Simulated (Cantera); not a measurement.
Predominance diagram of Al at 1450 K against the partial pressures of O2 and N2 (log10, bar). Cantera with NASA thermochemical tables; ideal gases at 1 bar, condensed phases pure. Candidates: Al(l), AlN(s), Al2O3(s). Only these pure phases compete in this equilibrium. 

```
log p(N2) \ log p(O2)
        columns: -22, -20.7, -19.4, -18.1, -16.8, -15.5, -14.2, -12.9, -11.6, -10.4, -9.1, -7.8, -6.5, -5.2, -3.9, -2.6, -1.3, 0
      0  A B B B B B B B B B B B B B B B B B
   -1.9  B B B B B B B B B B B B B B B B B B
   -3.8  B B B B B B B B B B B B B B B B B B
   -5.6  B B B B B B B B B B B B B B B B B B
   -7.5  B B B B B B B B B B B B B B B B B B
   -9.4  B B B B B B B B B B B B B B B B B B
  -11.2  B B B B B B B B B B B B B B B B B B
  -13.1  B B B B B B B B B B B B B B B B B B
    -15  B B B B B B B B B B B B B B B B B B
```

A: AlN(s); B: Al2O3(s).
